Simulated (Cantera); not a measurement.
# Dilute partial oxidation

An isothermal, constant-pressure homogeneous reactor starts with 0.524 % C2H4, 0.534 % O2, 98.9 % N2, at 1150 K and 9.87 atm.

Computed with Cantera and GRI-Mech 3.0 (53 species, 325 reactions). GRI-Mech 3.0 was tuned for natural gas; its chemistry of ethylene as a main component is partial and can be far from experiment.

```json
[
 {"t (s)": "5.00e-5", "x C2H4": "0.00524", "x O2": "0.00534", "x OH": "<1e-12", "x N2O": "<1e-12", "x CO": "<1e-12", "x H2O": "<1e-12"},
 {"t (s)": "0.000187", "x C2H4": "0.00524", "x O2": "0.00534", "x OH": "<1e-12", "x N2O": "<1e-12", "x CO": "5.02e-12", "x H2O": "1.13e-12"},
 {"t (s)": "0.000699", "x C2H4": "0.00524", "x O2": "0.00534", "x OH": "<1e-12", "x N2O": "<1e-12", "x CO": "4.26e-11", "x H2O": "1.02e-11"},
 {"t (s)": "0.00261", "x C2H4": "0.00524", "x O2": "0.00534", "x OH": "1.41e-12", "x N2O": "<1e-12", "x CO": "2.52e-9", "x H2O": "6.40e-10"},
 {"t (s)": "0.00978", "x C2H4": "0.00199", "x O2": "0.00112", "x OH": "9.75e-8", "x N2O": "1.01e-8", "x CO": "0.00464", "x H2O": "0.00292"},
 {"t (s)": "0.0366", "x C2H4": "0.00134", "x O2": "0.000189", "x OH": "4.50e-9", "x N2O": "1.36e-8", "x CO": "0.00592", "x H2O": "0.00347"},
 {"t (s)": "0.137", "x C2H4": "0.00110", "x O2": "2.90e-5", "x OH": "3.56e-10", "x N2O": "1.29e-8", "x CO": "0.00618", "x H2O": "0.00353"},
 {"t (s)": "0.511", "x C2H4": "0.000958", "x O2": "4.05e-6", "x OH": "7.68e-11", "x N2O": "9.33e-9", "x CO": "0.00623", "x H2O": "0.00353"},
 {"t (s)": "1.91", "x C2H4": "0.000825", "x O2": "2.18e-7", "x OH": "3.57e-11", "x N2O": "3.10e-9", "x CO": "0.00624", "x H2O": "0.00352"},
 {"t (s)": "7.15", "x C2H4": "0.000691", "x O2": "8.95e-11", "x OH": "3.00e-11", "x N2O": "5.62e-11", "x CO": "0.00621", "x H2O": "0.00350"},
 {"t (s)": "26.7", "x C2H4": "0.000646", "x O2": "<1e-12", "x OH": "2.76e-11", "x N2O": "<1e-12", "x CO": "0.00613", "x H2O": "0.00341"},
 {"t (s)": "100", "x C2H4": "0.000605", "x O2": "<1e-12", "x OH": "2.24e-11", "x N2O": "<1e-12", "x CO": "0.00587", "x H2O": "0.00315"}
]
```
x: mole fraction; the columns are a selection and need not sum to one.

Equilibrium at this temperature and pressure: C2H4 2.03e-10, O2 <1e-12, OH <1e-12, N2O <1e-12, CO 0.0103, H2O 0.000113 (gas phase only).
